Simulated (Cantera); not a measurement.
An adiabatic, constant-volume homogeneous reactor starts with 3.48 % C₂H₄, 19.3 % O₂, 77.2 % N₂, at 1775 K and 1200 Torr.

Computed with Cantera and GRI-Mech 3.0 (53 species, 325 reactions). GRI-Mech 3.0 was tuned for natural gas; its chemistry of ethylene as a main component is partial and can be far from experiment.

One state of this run: T (K) = 2490; P (bar) = 2.35; x C₂H₄ = <1e-12; x O₂ = 0.0918; x H₂O₂ = 1.73e-7; x HCO = 5.63e-8; x HCN = 2.13e-10; x NO = 6.23e-5. x: mole fraction; the columns are a selection and need not sum to one.

**Question.** Which value of t (s) does it belong to?
A. 6.00
B. 0.00224
C. 0.000116
D. 1.61e-5

**Answer.** D, 1.61e-5
